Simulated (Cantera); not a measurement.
Standard-state values (1 bar) from the NASA 1993 polynomials, evaluated with Cantera. Values are per mole of reaction as written; species without (g) are pure solids or liquids, kept so even where they would boil at 1 bar. TiO: taken at fixed stoichiometry.

2 H₂O(g) + 3 TiO + C = CH₄(g) + Ti₃O₅, with ΔH° = -422.1 kJ and ΔS° = -172.0 J/K at 300 K.

### Question
How far is the shortcut ΔG° ≈ ΔH°(300 K) − T·ΔS°(300 K) from the full temperature-dependent value at 1823, 1973, 2123, 2273, 2423, 2573, 2723, 2873 K?

### Answer
```json
[
 {"T (K)": "1823", "shortcut (kJ)": "-108.5", "full (kJ)": "-146.7", "difference (kJ)": "38.2", "difference in log10 K": "-1.09", "condensed phases": "TiO(s), C(graphite), Ti₃O₅(s)"},
 {"T (K)": "1973", "shortcut (kJ)": "-82.7", "full (kJ)": "-124.2", "difference (kJ)": "41.5", "difference in log10 K": "-1.10", "condensed phases": "TiO(s), C(graphite), Ti₃O₅(s)"},
 {"T (K)": "2123", "shortcut (kJ)": "-56.9", "full (kJ)": "-101.8", "difference (kJ)": "44.9", "difference in log10 K": "-1.10", "condensed phases": "TiO(l), C(graphite), Ti₃O₅(l)"},
 {"T (K)": "2273", "shortcut (kJ)": "-31.1", "full (kJ)": "-83.0", "difference (kJ)": "51.9", "difference in log10 K": "-1.19", "condensed phases": "TiO(l), C(graphite), Ti₃O₅(l)"},
 {"T (K)": "2423", "shortcut (kJ)": "-5.3", "full (kJ)": "-64.7", "difference (kJ)": "59.4", "difference in log10 K": "-1.28", "condensed phases": "TiO(l), C(graphite), Ti₃O₅(l)"},
 {"T (K)": "2573", "shortcut (kJ)": "20.5", "full (kJ)": "-46.7", "difference (kJ)": "67.2", "difference in log10 K": "-1.36", "condensed phases": "TiO(l), C(graphite), Ti₃O₅(l)"},
 {"T (K)": "2723", "shortcut (kJ)": "46.3", "full (kJ)": "-29.0", "difference (kJ)": "75.4", "difference in log10 K": "-1.45", "condensed phases": "TiO(l), C(graphite), Ti₃O₅(l)"},
 {"T (K)": "2873", "shortcut (kJ)": "72.1", "full (kJ)": "-11.7", "difference (kJ)": "83.9", "difference in log10 K": "-1.52", "condensed phases": "TiO(l), C(graphite), Ti₃O₅(l)"}
]
```
The shortcut ignores heat capacities and the phase changes listed.
